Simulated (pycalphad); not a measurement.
Source of the numbers: pycalphad with the COST 507 light-alloy database (1999); pressure 1 atm. The data set is of 1999 and partly superseded. Amounts are mole fractions of atoms.

Q: Give the equilibrium state of Mg-16.36Si-0.6113Cu (wt.%) at 600 K.

A: HCP_A3, fraction 0.557, with <0.01 Si, 0.01 Cu wt.%; MG2SI, fraction 0.436, with 36.6 Si, no Cu wt.%; CUMG2, fraction 0.007, with no Si, 56.7 Cu wt.%.

Q: Give the equilibrium state of Mg-16.36Si-0.6113Cu (wt.%) at 1000 K.

A: LIQUID, fraction 0.624, with 3.6 Si, 0.99 Cu wt.%; MG2SI, fraction 0.376, with 36.6 Si, no Cu wt.%.

Database names, with the compositions (at.%) that they take in these runs: MG2SI: Mg 67 Si 33; CUMG2: Mg 67 Cu 33. HCP_A3 is hcp. An entry "none" or "no" means that the model of the phase leaves that element out.
